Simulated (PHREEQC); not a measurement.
0.037 mol of Quartz (SiO2) reacts with 1 kg of water at 25 °C by the database's rate law, with 11 m² per mol, salt factor 1. O2 is buffered at 0.21 atm. CO2 is held at log p = -1.5 (atm). Nothing may precipitate in this run.

Base run: PHREEQC, ion-association model, phreeqc.dat. Each further column changes one thing. The table gives dissolved Si (mol/kgw).

```tsv
time (s)	base	surface area ten times larger	temperature from 25 to 40 °C
4380000	3.62e-8	3.61e-7	2.06e-7
1.31e7	1.08e-7	1.08e-6	6.16e-7
2.19e7	1.81e-7	1.79e-6	1.03e-6
3.06e7	2.53e-7	2.50e-6	1.43e-6
3.94e7	3.25e-7	3.20e-6	1.84e-6
4.38e7	3.61e-7	3.55e-6	2.05e-6
5.25e7	4.33e-7	4.25e-6	2.45e-6
6.12e7	5.05e-7	4.94e-6	2.86e-6
7.00e7	5.77e-7	5.63e-6	3.26e-6
```

 At this temperature some constants are extrapolated from 25 °C, and those without enthalpy data are left unchanged.
